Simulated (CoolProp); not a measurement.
A single-stage vapour-compression cycle with R1123: evaporating at 243.15 K (dew point), condensing at 288.15 K (bubble point), superheat 10 K, subcooling 8 K, compressor efficiency 0.65, no pressure losses. Each further row changes one setting.

Values from CoolProp's reference Helmholtz-energy equation of state, Akasaka 2020.

| case | cooling COP | pressure ratio | discharge temperature (K) | refrigerating effect (kJ/kg) | volumetric capacity (kJ/m³) |
|---|---|---|---|---|---|
| as stated | 2.89 | 4.10 | 329.6 | 157 | 2670 |
| evaporating temperature 248.15 K | 3.40 | 3.41 | 325.3 | 159 | 3240 |
| condensing temperature 283.15 K | 3.36 | 3.59 | 322.1 | 164 | 2790 |
| subcooling 13 K | 3.03 | 4.10 | 329.6 | 164 | 2800 |
| superheat 20 K | 2.89 | 4.10 | 340.6 | 165 | 2670 |
| compressor efficiency 0.55 | 2.45 | 4.10 | 339.2 | 157 | 2670 |
